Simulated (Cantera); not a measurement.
## Reactions in the system H-N-O-V

Standard-state values (1 bar) from the NASA 1993 polynomials, evaluated with Cantera. Values are per mole of reaction as written; species without (g) are pure solids or liquids, kept so even where they would boil at 1 bar. VN, VO: taken at fixed stoichiometry.

6 NO2(g) + 8 VN ⇌ 7 N2(g) + 4 V2O3

```tsv
T (K)	ΔH° (kJ)	ΔS° (J/K)	ΔG° (kJ)	log10 K
1973	-3257.8	102.7	-3460.4	91.61
2023	-3254.3	104.4	-3465.6	89.48
2073	-3250.8	106.2	-3470.8	87.46
2123	-3247.1	107.9	-3476.2	85.53
2173	-3243.2	109.7	-3481.6	83.69
```

3 VO + NO2(g) ⇌ VN + V2O5

```
T (K)  ΔH° (kJ)  ΔS° (J/K)  ΔG° (kJ)  log10 K       condensed phases
-----  --------  ---------  --------  -------  ---------------------
1973     -447.5     -119.3    -212.2     5.62  VO(s), VN(s), V2O5(l)
2023     -449.0     -120.0    -206.2     5.32  VO(s), VN(s), V2O5(l)
2073     -613.4     -199.7    -199.4     5.02  VO(l), VN(s), V2O5(l)
2123     -613.0     -199.5    -189.4     4.66  VO(l), VN(s), V2O5(l)
2173     -612.5     -199.3    -179.4     4.31  VO(l), VN(s), V2O5(l)
```

N2O(g) + H(g) + 2 V ⇌ OH(g) + 2 VN

| T (K) | ΔH° (kJ) | ΔS° (J/K) | ΔG° (kJ) | log10 K |
|---|---|---|---|---|
| 1973 | -692.4 | -132.4 | -431.2 | 11.42 |
| 2023 | -692.5 | -132.4 | -424.6 | 10.96 |
| 2073 | -692.6 | -132.5 | -418.0 | 10.53 |
| 2123 | -692.7 | -132.5 | -411.4 | 10.12 |
| 2173 | -692.9 | -132.6 | -404.7 | 9.73 |
